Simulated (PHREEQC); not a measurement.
A made-up water analysis in mg/kgw, 20 °C, pH 5.77, pe 9:

| constituent | mg/kgw |
|---|---|
| Na | 0.0202 |
| K | 0.013 |
| Ca | 0.053 |
| Mg | 0.0237 |
| Cl | 0.0513 |
| S(6) as SO4 | 0.112 |
| Alkalinity as HCO3 | 0.124 |
| O(0) (dissolved oxygen) | 0.000648 |
| Si as SiO2 | 0.000708 |
| Ni | 0.000226 |
| Li | 0.000613 |
| N(5) as NO3 | 0.000251 |

Valence states are taken as typed.

Model: ion-association model, wateq4f.dat, run in PHREEQC.

Give the saturation index SI = log(IAP/K) of SiO2(a) (SiO2), Quartz (SiO2), Chalcedony (SiO2), before anything precipitates. Which could form?

SiO2(a) -5.18; Quartz -3.87; Chalcedony -4.32. All of them are undersaturated. (pH 5.77.)
